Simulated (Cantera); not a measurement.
Feed: 1 mol CO, 0.75 mol NH3, held at 2150 K and 13.3 mbar.

Equilibrium computed with Cantera from the NASA thermochemical tables; the gas is ideal and each condensed phase is pure. Candidate condensed phases: C, C6H6, C7H8, C8H18, H2O; 136 gas species. The numbers say what is thermodynamically allowed, not how fast it happens.

Base state: H2 0.433, CO 0.395, N2 0.148, H 0.0240, HCN 3.31e-5, H2O 3.00e-5 (mole fractions); condensed: gas only.

Question: What changes in the equilibrium state with this change: temperature from 2150 K to 2850 K?

Answer: 
```json
[
 {"species": "H", "before": "0.0240", "after": "0.364"},
 {"species": "CO", "before": "0.395", "after": "0.327"},
 {"species": "H2", "before": "0.433", "after": "0.186"},
 {"species": "N2", "before": "0.148", "after": "0.123"},
 {"species": "N", "before": "2.26e-8", "after": "1.53e-5"},
 {"species": "H2O", "before": "3.00e-5", "after": "1.07e-5"}
]
```

Question: What changes in the equilibrium state with this change: temperature from 2150 K to 623 K?

Answer: 
```
species            before    after
----------------  -------  -------
H2                  0.433    0.292
H2O               3.00e-5    0.256
N2                  0.148    0.222
CO                  0.395  0.00875
CO2               5.36e-6    0.163
H                  0.0240    <1e-9
CH4               3.75e-9   0.0580
HCN               3.31e-5    <1e-9
NH3               2.32e-8  2.82e-5
C(graphite), mol        0    0.611
```
